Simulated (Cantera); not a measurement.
An isothermal, constant-pressure homogeneous reactor starts with C2H6 : O2 : N2 = 0.0033 : 0.0033 : 1 (molar parts), equivalence ratio 3.5, at 975 K and 4.93 atm.

Detailed kinetics in Cantera: GRI-Mech 3.0 (53 species, 325 reactions). Below about 1000 K GRI-Mech 3.0 lacks low-temperature oxidation paths.

### Question
Predict: x(C2H6) at 200 s; x(CH2CO) at 200 s; x(CH3) at 200 s; x(CO) at 200 s.

### Answer
```json
{
 "x(C2H6) at 200 s": "5.49e-5 (gas-phase equilibrium 2.94e-10)",
 "x(CH2CO) at 200 s": "5.74e-9 (gas-phase equilibrium 2.83e-12)",
 "x(CH3) at 200 s": "1.55e-9 (gas-phase equilibrium 1.26e-11)",
 "x(CO) at 200 s": "0.00238 (gas-phase equilibrium 0.00628)"
}
```
